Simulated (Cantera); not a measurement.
Cantera with NASA thermochemical tables; ideal gases at 1 bar, condensed phases pure. Values are per mole of reaction as written; species without (g) are pure solids or liquids, kept so even where they would boil at 1 bar.

3 H2(g) + 2 Li3N = 6 Li(g) + 2 NH3(g)

```csv
T (K),ΔH° (kJ),ΔS° (J/K),ΔG° (kJ),log10 K
450,1184.6,678.5,879.3,-102.06
550,(withheld),(withheld),(withheld),(withheld)
650,1168.7,649.6,746.5,-59.99
750,1159.0,635.6,682.3,-47.52
850,(withheld),(withheld),(withheld),(withheld)
950,1135.5,608.1,557.9,-30.67
1050,(withheld),(withheld),(withheld),(withheld)
```

Problem. Complete the blanks.

Solution. 
- 550, ΔH° (kJ): 1177.3
- 550, ΔS° (J/K): 663.8
- 550, ΔG° (kJ): 812.2
- 550, log10 K: -77.13
- 850, ΔH° (kJ): 1147.9
- 850, ΔS° (J/K): 621.8
- 850, ΔG° (kJ): 619.4
- 850, log10 K: -38.06
- 1050, ΔH° (kJ): 1122.0
- 1050, ΔS° (J/K): 594.5
- 1050, ΔG° (kJ): 497.8
- 1050, log10 K: -24.76
